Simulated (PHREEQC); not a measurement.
PHREEQC input (ion-association model, phreeqc.dat):

```
SOLUTION 1
  temp 80
  units mol/kgw
  pH 7 charge
  P 0.012
  Na 0.326
  S(6) 0.012
  Cl 0.54
END
```

Output:

```
Initial solution 1.

-----------------------------Solution composition------------------------------

	Elements           Molality       Moles

	Cl                5.400e-01   5.400e-01
	Na                3.260e-01   3.260e-01
	P                 1.200e-02   1.200e-02
	S(6)              1.200e-02   1.200e-02

----------------------------Description of solution----------------------------

                                       pH  =   0.773      Charge balance
                                       pe  =   4.000
    Specific Conductance (µS/cm,  80°C)  = 233228
                        Density (g/cm³)  =   0.98933
                               Volume (L)  =   1.04031
                        Activity of water  =   0.981
                 Ionic strength (mol/kgw)  =   5.539e-01
                       Mass of water (kg)  =   1.000e+00
                 Total alkalinity (eq/kg)  =  -2.500e-01
                       Temperature (°C)  =  80.00
                  Electrical balance (eq)  =  -6.373e-16
 Percent error, 100*(Cat-|An|)/(Cat+|An|)  =  -0.00
                               Iterations  =  12
                                  Total H  = 1.112864e+02
                                  Total O  = 5.560222e+01

----------------------------Distribution of species----------------------------

                                               Log       Log       Log    mole V
   Species          Molality    Activity  Molality  Activity     Gamma  cm³/mol

   H+              2.274e-01   1.685e-01    -0.643    -0.773    -0.130      0.00
   OH-             2.525e-12   1.501e-12   -11.598   -11.824    -0.226     -2.91
   H2O             5.551e+01   9.810e-01     1.744    -0.008     0.000     18.54
Cl            5.400e-01
   Cl-             5.400e-01   3.309e-01    -0.268    -0.480    -0.213     18.41
H(0)          2.229e-13
   H2              1.115e-13   1.266e-13   -12.953   -12.897     0.055     28.57
Na            3.260e-01
   Na+             3.257e-01   2.231e-01    -0.487    -0.651    -0.164      0.83
   NaSO4-          2.653e-04   1.752e-04    -3.576    -3.756    -0.180     17.12
   NaHPO4-         9.564e-11   6.316e-11   -10.019   -10.200    -0.180    102.25
   NaOH            2.947e-23   3.348e-23   -22.531   -22.475     0.055     (0)
O(0)          0.000e+00
   O2              0.000e+00   0.000e+00   -51.672   -51.616     0.055     33.17
P             1.200e-02
   H3PO4           1.154e-02   1.311e-02    -1.938    -1.882     0.055     49.08
   H2PO4-          4.599e-04   3.038e-04    -3.337    -3.517    -0.180     33.59
   HPO4-2          8.217e-10   1.452e-10    -9.085    -9.838    -0.753      7.30
   NaHPO4-         9.564e-11   6.316e-11   -10.019   -10.200    -0.180    102.25
   PO4-3           7.916e-20   9.822e-22   -19.101   -21.008    -1.906    -21.65
S(6)          1.200e-02
   HSO4-           1.104e-02   7.837e-03    -1.957    -2.106    -0.149     42.32
   SO4-2           6.953e-04   1.167e-04    -3.158    -3.933    -0.775     19.56
   NaSO4-          2.653e-04   1.752e-04    -3.576    -3.756    -0.180     17.12

------------------------------Saturation indices-------------------------------

  Phase               SI** log IAP   log K(353 K,   1 atm)

  H2(g)            -9.77    -12.90   -3.13  H2
  H2O(g)           -0.34     -0.01    0.33  H2O
  Halite           -2.74     -1.13    1.61  NaCl
  O2(g)           -48.51    -51.62   -3.11  O2

**For a gas, SI = log10(fugacity). Fugacity = pressure * phi / 1 atm.
  For ideal gases, phi = 1.
```

Precipitation was switched off in this run. Complexes and solids missing from the database can't appear. Constants without temperature data keep their 25 °C values here. Rows of some solids may be left out of the saturation table. The pe isn't typed and stays at its default of 4, so the indices of metals, sulfur and redox gases mean little. Solids whose constants lack an enthalpy keep their 25 °C log K in the table.
